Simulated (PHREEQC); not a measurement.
Part of a PHREEQC output (ion-association model, wateq4f.dat) (species under 1e-09 mol/kgw left out):

```
Initial solution 1.

-----------------------------Solution composition------------------------------

	Elements           Molality       Moles

	C(4)              4.700e-05   4.700e-05
	Fe(3)             2.530e-01   2.530e-01
	K                 1.300e-03   1.300e-03
	N(5)              7.590e-01   7.590e-01

----------------------------Description of solution----------------------------

                                       pH  =   1.647      Charge balance
                                       pe  =   4.000
                        Activity of water  =   0.982
                 Ionic strength (mol/kgw)  =   1.467e+00
                       Mass of water (kg)  =   1.000e+00
                 Total alkalinity (eq/kg)  =  -5.047e-01
                       Total CO2 (mol/kg)  =   4.700e-05
                       Temperature (°C)  =  25.00
                  Electrical balance (eq)  =   6.329e-13
 Percent error, 100*(Cat-|An|)/(Cat+|An|)  =   0.00
                               Iterations  =  10
                                  Total H  = 1.110752e+02
                                  Total O  = 5.781534e+01

----------------------------Distribution of species----------------------------

                                               Log       Log       Log    mole V
   Species          Molality    Activity  Molality  Activity     Gamma  cm³/mol

   H+              3.073e-02   2.253e-02    -1.512    -1.647    -0.135      0.00
   H2O             5.551e+01   9.823e-01     1.744    -0.008     0.000     18.07
C(4)          4.700e-05
   CO2             4.700e-05   6.588e-05    -4.328    -4.181     0.147     (0)
   HCO3-           2.007e-09   1.278e-09    -8.697    -8.894    -0.196     (0)
Fe(3)         2.530e-01
   Fe+3            2.212e-01   1.352e-02    -0.655    -1.869    -1.214     (0)
   FeOH+2          2.553e-02   3.807e-03    -1.593    -2.419    -0.827     (0)
   Fe2(OH)2+4      2.951e-03   3.900e-04    -2.530    -3.409    -0.879     (0)
   Fe3(OH)4+5      1.058e-04   4.479e-06    -3.976    -5.349    -1.373     (0)
   Fe(OH)2+        8.635e-05   5.496e-05    -4.064    -4.260    -0.196     (0)
K             1.300e-03
   K+              1.300e-03   7.547e-04    -2.886    -3.122    -0.236     (0)
N(5)          7.590e-01
   NO3-            7.590e-01   3.969e-01    -0.120    -0.401    -0.282     (0)

------------------------------Saturation indices-------------------------------

  Phase               SI** log IAP   log K(298 K,   1 atm)

  CO2(g)           -2.71     -4.18   -1.47  CO2
  Fe(OH)3(a)       -1.84      3.05    4.89  Fe(OH)3
  Goethite          4.06      3.06   -1.00  FeOOH
  H2(g)           -11.29    -14.44   -3.15  H2
  H2O(g)           -1.52     -0.01    1.51  H2O
  Hematite         10.13      6.12   -4.01  Fe2O3
  Maghemite        -0.26      6.12    6.39  Fe2O3
  O2(g)           -60.61    -63.51   -2.89  O2

**For a gas, SI = log10(fugacity). Fugacity = pressure * phi / 1 atm.
  For ideal gases, phi = 1.
```

What share of the Fe does its main species hold, and what mean charge does dissolved Fe carry?

Fe+3 holds 87 % of the Fe; over all its species the charge per Fe is 2.87.

This is a speciation only: nothing precipitates in the calculation. The solution is supersaturated, for example in Hematite (slow to form), Goethite (slow to form), so a real one may precipitate; this is no full list. Caution: at this ionic strength the ion-association model is outside its range; a Pitzer model would be the better tool where its parameters exist. Complexes and solids missing from the database can't appear. Rows of some solids may be left out of the saturation table. The pe isn't typed and stays at its default of 4, so the indices of metals, sulfur and redox gases mean little.
